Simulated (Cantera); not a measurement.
Cantera run:

```python
import numpy as np
import cantera as ct

gas_names = """
    NO2 N2
""".split()
cond_names = """
    Sr(a) Sr(b) Sr(L) SrO(s) SrO(L)
""".split()


# ... load() reads the species with a 1 bar reference pressure and builds the phases ...
species = {s.name: s for s in load("nasa_gas.yaml", gas_names) + load("nasa_condensed.yaml", cond_names)}
# Each term lists the table entries of one substance; the one whose range holds T is used.
reactions = {
    '4 Sr + 2 NO2(g) = 4 SrO + N2(g)':
        [(-4, ['Sr(a)', 'Sr(b)', 'Sr(L)']), (-2, ['NO2']), (4, ['SrO(s)', 'SrO(L)']), (1, ['N2'])],
}


def pick(names, T):
    return next(species[n] for n in names if species[n].thermo.min_temp <= T <= species[n].thermo.max_temp)


results = []
for label, terms in reactions.items():
    print(label)
    print("     T/K   dH/kJ  dS/(J/K)   dG/kJ   log10 K")
    for T in [300, 448, 498, 548, 598, 648, 698, 748, 798, 848]:
        used = [(nu, pick(names, T)) for nu, names in terms]
        dH = sum(nu * s.thermo.h(T) for nu, s in used) / 1e6
        dS = sum(nu * s.thermo.s(T) for nu, s in used) / 1e3
        dG = dH - T * dS / 1e3
        logK = -dG * 1e6 / (ct.gas_constant * T * np.log(10))
        results.append((label, T, dH, dS, dG, logK, [s.name for _, s in used]))
        print(f"{T:8g} {dH:8.1f} {dS:8.1f} {dG:8.1f} {logK:8.2f}")
```

It prints:

```
4 Sr + 2 NO2(g) = 4 SrO + N2(g)
     T/K   dH/kJ  dS/(J/K)   dG/kJ   log10 K
     300  -2436.5   -286.4  -2350.6   409.26
     448  -2432.0   -274.3  -2309.1   269.23
     498  -2430.5   -271.1  -2295.5   240.77
     548  -2429.0   -268.3  -2282.0   217.52
     598  -2427.6   -265.8  -2268.7   198.16
     648  -2426.2   -263.5  -2255.5   181.81
     698  -2424.9   -261.5  -2242.3   167.80
     748  -2423.6   -259.7  -2229.3   155.67
     798  -2422.3   -258.1  -2216.4   145.07
     848  -2424.3   -260.6  -2203.4   135.72
```

Source: NASA polynomial tables (part measured, part estimated), evaluated in Cantera. Condensed species are held in their standard states even where they would react or evaporate.
